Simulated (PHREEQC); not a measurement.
Na2CO3 is added in steps, without added water, to 1 kg of water holding 0.29 mol/kgw NaH2PO4, 0.0024 mol/kgw H2SO4 and 0.0024 mol/kgw H3AsO4, at 20 °C. Oxygen is held at 0.21 atm. No CO2 enters from the air. The run lets Mirabilite, Nahcolite, Natron precipitate or redissolve, and no other solid.

Base run: PHREEQC, ion-association model, wateq4f.dat. Each further column changes one thing. The table gives pH.

| Na2CO3 added (mol) | base | Davies equation for every ion | metal-ligand complexes left out | all activity coefficients set to 1 |
|---|---|---|---|---|
| 0 | 3.58 | 3.59 | 3.58 | 3.72 |
| 0.125 | 6.62 | 6.71 | 6.68 | 6.92 |
| 0.3125 | 8.22 | 8.31 | 8.56 | 8.40 |
| 0.4375 | 8.98 | 9.06 | 9.43 | 9.12 |
| 0.625 | 9.29 | 9.38 | 9.66 | 9.43 |
| 0.75 | 9.39 | 9.49 | 9.64 | 9.55 |
| 0.875 | 9.46 | 9.56 | 9.62 | 9.63 |
| 1.062 | 9.53 | 9.61 | 9.59 | 9.62 |
| 1.188 | 9.57 | 9.60 | 9.57 | 9.60 |
| 1.375 | 9.60 | 9.57 | 9.57 | 9.58 |
| 1.5 | 9.58 | 9.57 | 9.56 | 9.56 |

The ionic strength passes 0.7 mol/kgw, the rough limit of the ion-association models, in part of: base; Davies equation for every ion; metal-ligand complexes left out; all activity coefficients set to 1. H3PO4, which wateq4f.dat lacks, is added to it with the constant of phreeqc.dat.
